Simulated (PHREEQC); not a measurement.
Part of a PHREEQC output (ion-association model, phreeqc.dat) (species under 1e-09 mol/kgw left out):

```
Initial solution 1.

-----------------------------Solution composition------------------------------

	Elements           Molality       Moles

	B                 4.000e-05   4.000e-05
	N(-3)             5.200e-03   5.200e-03

----------------------------Description of solution----------------------------

                                       pH  =  10.437      Charge balance
                                       pe  =   4.000
    Specific Conductance (µS/cm,  25°C)  = 78
                        Density (g/cm³)  =   0.99702
                               Volume (L)  =   1.00309
                        Activity of water  =   1.000
                 Ionic strength (mol/kgw)  =   3.200e-04
                       Mass of water (kg)  =   1.000e+00
                 Total alkalinity (eq/kg)  =   5.200e-03
                       Temperature (°C)  =  25.00
                  Electrical balance (eq)  =   2.947e-14
 Percent error, 100*(Cat-|An|)/(Cat+|An|)  =   0.00
                               Iterations  =   7
                                  Total H  = 1.110287e+02
                                  Total O  = 5.550662e+01

----------------------------Distribution of species----------------------------

                                               Log       Log       Log    mole V
   Species          Molality    Activity  Molality  Activity     Gamma  cm³/mol

   OH-             2.823e-04   2.766e-04    -3.549    -3.558    -0.009     -4.12
   H2O             5.551e+01   9.999e-01     1.744    -0.000     0.000     18.07
B             4.000e-05
   H2BO3-          3.765e-05   3.689e-05    -4.424    -4.433    -0.009     (0)
   H3BO3           2.346e-06   2.346e-06    -5.630    -5.630     0.000     39.23
N(-3)         5.200e-03
   NH3             4.880e-03   4.880e-03    -2.312    -2.312     0.000     24.42
   NH4+            3.200e-04   3.134e-04    -3.495    -3.504    -0.009     17.95

------------------------------Saturation indices-------------------------------

  Phase               SI** log IAP   log K(298 K,   1 atm)

  H2(g)           -28.92    -32.02   -3.10  H2
  H2O(g)           -1.50     -0.00    1.50  H2O
  NH3(g)           -4.11     -2.31    1.80  NH3
  O2(g)           -25.44    -28.33   -2.89  O2

**For a gas, SI = log10(fugacity). Fugacity = pressure * phi / 1 atm.
  For ideal gases, phi = 1.
```

Q: What share of the N does its main species hold, and what mean charge does dissolved N carry?

A: NH3 holds 94 % of the N; over all its species the charge per N is 0.06.

This is a speciation only: nothing precipitates in the calculation. Rows of some solids may be left out of the saturation table. The pe isn't typed and stays at its default of 4, so the indices of metals, sulfur and redox gases mean little. The printed conductance leaves out ions that have no diffusion coefficient in the database.
